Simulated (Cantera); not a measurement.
Input (Python, Cantera) and output of one run.

```python
import numpy as np
import cantera as ct

gas_names = """
    H HO2 H2 H2O H2O2 O OH O2 O3 Si SiH SiH2 SiH3 SiH4 SiO SiO2 Si2 Si3
""".split()
cond_names = """
    H2O(s) H2O(L) Si(cr) Si(L) SiO2(Lqz) SiO2(hqz) SiO2(L)
""".split()


def load(file, names, dense=False):
    # The tables refer to 1 bar. Condensed volumes are neglected.
    table = {s.name: s for s in ct.Species.list_from_file(file)}
    out = []
    for n in names:
        d = dict(table[n].input_data)
        d["thermo"] = dict(d["thermo"], **{"reference-pressure": 1e5})
        if dense:
            d["equation-of-state"] = {"model": "constant-volume", "density": "1e6 g/cm^3"}
        out.append(ct.Species.from_dict(d))
    return out


gas = ct.Solution(thermo="ideal-gas", species=load("nasa_gas.yaml", gas_names))
cond = {s.name: ct.Solution(thermo="fixed-stoichiometry", species=[s], name=s.name)
        for s in load("nasa_condensed.yaml", cond_names, dense=True)}
atoms = {
    'Si': {'Si': 1},
    'H2O': {'H': 2, 'O': 1},
    'H2': {'H': 2},
}
top_T = {}  # K; cautious upper limits of use, not melting points


def equilibrate(T, P, feed):
    n = {}
    for name, mol in feed.items():
        for a, k in atoms[name].items():
            n[a] = n.get(a, 0.0) + k * mol
    gas.TPX = T, P, n
    mass = sum(n.values()) * gas.mean_molecular_weight
    gas.equilibrate("TP")
    valid = [c for c in cond.values() if c.min_temp <= T <= top_T.get(c.name, c.max_temp)]
    mix = ct.Mixture([(gas, mass / gas.mean_molecular_weight)] + [(c, 0.0) for c in valid])
    mix.T, mix.P = T, P
    mix.equilibrate("TP", solver="vcs", rtol=1e-11, max_steps=5000)
    return mix


results = []
feed = {'Si': 1, 'H2O': 0.03, 'H2': 860}  # mol
for P in [0.1, 0.6, 3.6, 22, 130, 770, 4600, 28000, 170000, 1000000]:
    for T in [950, 1050, 1150, 1250, 1350, 1450, 1550, 1650, 1750, 1850, 1950, 2050, 2150]:
        mix = equilibrate(T, P, feed)
        results.append((T, P, feed, dict(zip(mix.species_names, mix.species_moles))))

for T, P, feed, n in results:
    print(f"{T:7g} {P:10.4g}  " + (" + ".join(c for c in cond_names if n.get(c, 0) > 1e-12) or "gas only"))
```

Output:

```
    950        0.1  Si(cr)
   1050        0.1  Si(cr)
   1150        0.1  Si(cr)
   1250        0.1  Si(cr)
   1350        0.1  Si(cr)
   1450        0.1  gas only
   1550        0.1  gas only
   1650        0.1  gas only
   1750        0.1  gas only
   1850        0.1  gas only
   1950        0.1  gas only
   2050        0.1  gas only
   2150        0.1  gas only
    950        0.6  Si(cr) + SiO2(hqz)
   1050        0.6  Si(cr)
   1150        0.6  Si(cr)
   1250        0.6  Si(cr)
   1350        0.6  Si(cr)
   1450        0.6  Si(cr)
   1550        0.6  gas only
   1650        0.6  gas only
   1750        0.6  gas only
   1850        0.6  gas only
   1950        0.6  gas only
   2050        0.6  gas only
   2150        0.6  gas only
    950        3.6  Si(cr) + SiO2(hqz)
   1050        3.6  Si(cr)
   1150        3.6  Si(cr)
   1250        3.6  Si(cr)
   1350        3.6  Si(cr)
   1450        3.6  Si(cr)
   1550        3.6  Si(cr)
   1650        3.6  gas only
   1750        3.6  gas only
   1850        3.6  gas only
   1950        3.6  gas only
   2050        3.6  gas only
   2150        3.6  gas only
    950         22  Si(cr) + SiO2(hqz)
   1050         22  Si(cr) + SiO2(hqz)
   1150         22  Si(cr)
   1250         22  Si(cr)
   1350         22  Si(cr)
   1450         22  Si(cr)
   1550         22  Si(cr)
   1650         22  gas only
   1750         22  gas only
   1850         22  gas only
   1950         22  gas only
   2050         22  gas only
   2150         22  gas only
    950        130  Si(cr) + SiO2(hqz)
   1050        130  Si(cr) + SiO2(hqz)
   1150        130  Si(cr)
   1250        130  Si(cr)
   1350        130  Si(cr)
   1450        130  Si(cr)
   1550        130  Si(cr)
   1650        130  Si(cr)
   1750        130  gas only
   1850        130  gas only
   1950        130  gas only
   2050        130  gas only
   2150        130  gas only
    950        770  Si(cr) + SiO2(hqz)
   1050        770  Si(cr) + SiO2(hqz)
   1150        770  Si(cr) + SiO2(hqz)
   1250        770  Si(cr)
   1350        770  Si(cr)
   1450        770  Si(cr)
   1550        770  Si(cr)
   1650        770  Si(cr)
   1750        770  Si(L)
   1850        770  Si(L)
   1950        770  gas only
   2050        770  gas only
   2150        770  gas only
    950       4600  Si(cr) + SiO2(hqz)
   1050       4600  Si(cr) + SiO2(hqz)
   1150       4600  Si(cr) + SiO2(hqz)
   1250       4600  Si(cr)
   1350       4600  Si(cr)
   1450       4600  Si(cr)
   1550       4600  Si(cr)
   1650       4600  Si(cr)
   1750       4600  Si(L)
   1850       4600  Si(L)
   1950       4600  Si(L)
   2050       4600  gas only
   2150       4600  gas only
    950    2.8e+04  Si(cr) + SiO2(hqz)
   1050    2.8e+04  Si(cr) + SiO2(hqz)
   1150    2.8e+04  Si(cr) + SiO2(hqz)
   1250    2.8e+04  Si(cr) + SiO2(hqz)
   1350    2.8e+04  Si(cr)
   1450    2.8e+04  Si(cr)
   1550    2.8e+04  Si(cr)
   1650    2.8e+04  Si(cr)
   1750    2.8e+04  Si(L)
   1850    2.8e+04  Si(L)
   1950    2.8e+04  Si(L)
   2050    2.8e+04  Si(L)
   2150    2.8e+04  gas only
    950    1.7e+05  Si(cr) + SiO2(hqz)
   1050    1.7e+05  Si(cr) + SiO2(hqz)
   1150    1.7e+05  Si(cr) + SiO2(hqz)
   1250    1.7e+05  Si(cr) + SiO2(hqz)
   1350    1.7e+05  Si(cr) + SiO2(hqz)
   1450    1.7e+05  Si(cr)
   1550    1.7e+05  Si(cr)
   1650    1.7e+05  Si(cr)
   1750    1.7e+05  Si(L)
   1850    1.7e+05  Si(L)
   1950    1.7e+05  Si(L)
   2050    1.7e+05  Si(L)
   2150    1.7e+05  Si(L)
    950      1e+06  Si(cr) + SiO2(hqz)
   1050      1e+06  Si(cr) + SiO2(hqz)
   1150      1e+06  Si(cr) + SiO2(hqz)
   1250      1e+06  Si(cr) + SiO2(hqz)
   1350      1e+06  Si(cr) + SiO2(hqz)
   1450      1e+06  Si(cr) + SiO2(hqz)
   1550      1e+06  Si(cr)
   1650      1e+06  Si(cr)
   1750      1e+06  Si(L)
   1850      1e+06  Si(L)
   1950      1e+06  Si(L)
   2050      1e+06  Si(L)
   2150      1e+06  Si(L)
```

Method: chemical equilibrium by Gibbs-energy minimisation in Cantera with the NASA 1993 tables (ideal gas, pure condensed phases). Mutual solubility and eutectic melting of coexisting phases are not modelled. The tables hold silica as quartz up to 1696 K and as liquid above; real silica turns to tridymite and cristobalite and melts near 1996 K. Gases not in the tables: Si(OH)4.
